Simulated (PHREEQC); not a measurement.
PHREEQC input (ion-association model, phreeqc.dat):

```
SOLUTION 1
  temp 25
  units mol/kgw
  pH 7 charge
  Br 0.21
  K 0.21
  Li 0.047
  C(4) 1 CO2(g) -3.4
END
```

Output:

```
Initial solution 1.

-----------------------------Solution composition------------------------------

	Elements           Molality       Moles

	Br                2.100e-01   2.100e-01
	C(4)              3.668e-02   3.668e-02  Equilibrium with CO2(g)
	K                 2.100e-01   2.100e-01
	Li                4.700e-02   4.700e-02

----------------------------Description of solution----------------------------

                                       pH  =   9.507      Charge balance
                                       pe  =   4.000
    Specific Conductance (µS/cm,  25°C)  = 27161
                        Density (g/cm³)  =   1.01658
                               Volume (L)  =   1.01079
                        Activity of water  =   0.991
                 Ionic strength (mol/kgw)  =   2.673e-01
                       Mass of water (kg)  =   1.000e+00
                 Total alkalinity (eq/kg)  =   4.700e-02
                       Total CO2 (mol/kg)  =   3.668e-02
                       Temperature (°C)  =  25.00
                  Electrical balance (eq)  =  -2.960e-10
 Percent error, 100*(Cat-|An|)/(Cat+|An|)  =  -0.00
                               Iterations  =   8
                                  Total H  = 1.110389e+02
                                  Total O  = 5.561628e+01

----------------------------Distribution of species----------------------------

                                               Log       Log       Log    mole V
   Species          Molality    Activity  Molality  Activity     Gamma  cm³/mol

   OH-             4.724e-05   3.228e-05    -4.326    -4.491    -0.165     -3.36
   H+              3.953e-10   3.109e-10    -9.403    -9.507    -0.104      0.00
   H2O             5.551e+01   9.914e-01     1.744    -0.004     0.000     18.07
Br            2.100e-01
   Br-             2.100e-01   1.405e-01    -0.678    -0.852    -0.175     24.99
C(4)          3.668e-02
   HCO3-           2.637e-02   1.922e-02    -1.579    -1.716    -0.138     25.75
   CO3-2           1.029e-02   2.899e-03    -1.988    -2.538    -0.550     -3.31
   CO2             1.274e-05   1.355e-05    -4.895    -4.868     0.027     34.43
   (CO2)2          3.167e-12   3.368e-12   -11.499   -11.473     0.027     68.87
H(0)          1.287e-30
   H2              6.434e-31   6.842e-31   -30.192   -30.165     0.027     28.61
K             2.100e-01
   K+              2.100e-01   1.448e-01    -0.678    -0.839    -0.161      9.40
Li            4.700e-02
   Li+             4.700e-02   3.479e-02    -1.328    -1.459    -0.131     -0.97
O(0)          1.646e-32
   O2              8.231e-33   8.753e-33   -32.085   -32.058     0.027     30.40

------------------------------Saturation indices-------------------------------

  Phase               SI** log IAP   log K(298 K,   1 atm)

  CO2(g)           -3.40     -4.87   -1.47  CO2	 Pressure   0.0 atm, phi 1.000
  H2(g)           -27.06    -30.16   -3.10  H2
  H2O(g)           -1.51     -0.00    1.50  H2O
  O2(g)           -29.17    -32.06   -2.89  O2

**For a gas, SI = log10(fugacity). Fugacity = pressure * phi / 1 atm.
  For ideal gases, phi = 1.
```

No solid was allowed to form. Species that the database lacks are ignored. Rows of some solids may be left out of the saturation table. The pe isn't typed and stays at its default of 4, so the indices of metals, sulfur and redox gases mean little.
